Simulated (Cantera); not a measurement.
A perfectly stirred reactor is fed with 5.18 % C₂H₄, 13.0 % O₂, 81.9 % N₂, equivalence ratio 1.2, at 1400000 Pa; it is adiabatic with a 523 K inlet, and is followed from long to short residence time, starting on the burning branch (τ in s: 0.34, 0.094, 0.026, 0.0071, 0.002, 0.00054, 0.00015, 4.1e-05, 1.1e-05).

Cantera simulation using GRI-Mech 3.0 (53 species, 325 reactions); the numbers are that mechanism's predictions, not measurements. GRI-Mech 3.0 was tuned for natural gas; its chemistry of ethylene as a main component is partial and can be far from experiment. The pressure lies above the range GRI-Mech 3.0 was tuned for (to about 10 atm).

x: mole fraction; the columns are a selection and need not sum to one.

| τ (s) | T (K) | x C₂H₄ | x O₂ | x NO₂ | x HO₂ | x HCO |
|---|---|---|---|---|---|---|
| 0.34 | 1997 | 1.11e-6 | 2.25e-5 | 4.83e-10 | 8.56e-9 | 1.62e-8 |
| 0.094 | 1996 | 2.90e-6 | 5.64e-5 | ? | 2.89e-8 | 2.48e-8 |
| 0.026 | 1994 | 6.92e-6 | 0.000132 | ? | 9.74e-8 | 4.39e-8 |
| 0.0071 | 1991 | 1.57e-5 | 0.000297 | ? | 3.25e-7 | 9.04e-8 |
| 0.0020 | 1984 | 3.36e-5 | 0.000642 | ? | 1.00e-6 | 2.11e-7 |
| 0.00054 | 1968 | 7.46e-5 | 0.00143 | ? | 3.00e-6 | 5.70e-7 |
| 0.00015 | 1937 | 0.000179 | 0.00331 | ? | 8.55e-6 | 1.66e-6 |
| 4.1e-5 | 1851 | 0.000632 | 0.00954 | ? | 3.13e-5 | 5.54e-6 |
| 1.1e-5 | 523 | 0.0518 | 0.130 | <1e-12 | <1e-12 | <1e-12 |

Problem. What belongs in the gaps?

Solution. 
- 0.094, x NO₂: 1.15e-9
- 0.026, x NO₂: 2.80e-9
- 0.0071, x NO₂: 6.75e-9
- 0.0020, x NO₂: 1.52e-8
- 0.00054, x NO₂: 3.21e-8
- 0.00015, x NO₂: 5.61e-8
- 4.1e-5, x NO₂: 6.46e-8
